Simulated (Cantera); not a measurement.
**Equilibrium for silicon oxide and oxynitride deposition: TEOS + H2O + N2O**

Charge: 1 mol TEOS, 0.2 mol H2O, a varied amount of N2O, equilibrated at 0.133 bar.

Method: chemical equilibrium by Gibbs-energy minimisation in Cantera with the NASA 1993 tables (ideal gas, pure condensed phases). Candidate condensed phases: C, C6H6, C7H8, C8H18, H2O, Si, SiC, SiO2, Si2N2O, Si3N4; 151 gas species. The feed counts by its element totals alone. Mutual solubility and eutectic melting of coexisting phases are not modelled. The tables hold silica as quartz up to 1696 K and as liquid above; real silica turns to tridymite and cristobalite and melts near 1996 K. Gases not in the tables: Si(OH)4. Kinetics and transport are ignored.

Map the stable condensed phases over T = 923, 973, 1023, 1073, 1123, 1173, 1223, 1273, 1323, 1373, 1423, 1473, 1523 K and n(N2O) in mol = 2.3, 3.1, 3.8, 4.6, 5.4, 6.2, 6.9, 7.7, 8.5, 9.3, 10, 11, 12.


```
T in K \ n(N2O) in mol
         2.3 3.1 3.8 4.6 5.4 6.2 6.9 7.7 8.5 9.3  10  11  12
   1523    A   A   A   B   B   C   C   C   C   C   C   C   C
   1473    A   A   A   B   B   C   C   C   C   C   C   C   C
   1423    A   A   A   B   B   C   C   C   C   C   C   C   C
   1373    D   D   D   D   D   C   C   C   C   C   C   C   C
   1323    D   D   D   D   D   C   C   C   C   C   C   C   C
   1273    D   D   D   D   D   C   C   C   C   C   C   C   C
   1223    D   D   D   D   D   C   C   C   C   C   C   C   C
   1173    D   D   D   D   D   C   C   C   C   C   C   C   C
   1123    D   D   D   D   D   C   C   C   C   C   C   C   C
   1073    D   D   D   D   D   C   C   C   C   C   C   C   C
   1023    D   D   D   D   D   C   C   C   C   C   C   C   C
    973    D   D   D   D   D   D   C   C   C   C   C   C   C
    923    D   D   D   D   D   D   D   C   C   C   C   C   C
```
A: C + Si2N2O; B: SiO2 + Si2N2O; C: SiO2; D: C + SiO2.
